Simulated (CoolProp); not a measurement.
Model: reference Helmholtz-energy equation of state, Akasaka 2012, in CoolProp.

Problem. For CF3OCH3 (HFE-143m), give the phase and the Joule-Thomson coefficient (K/MPa) at 87.35 °C and 2.29 MPa; 47.95 °C and 0.0753 MPa.

Solution. 
- 87.35 °C and 2.29 MPa: gas; Joule-Thomson coefficient 17.9
- 47.95 °C and 0.0753 MPa: gas; Joule-Thomson coefficient 18.6
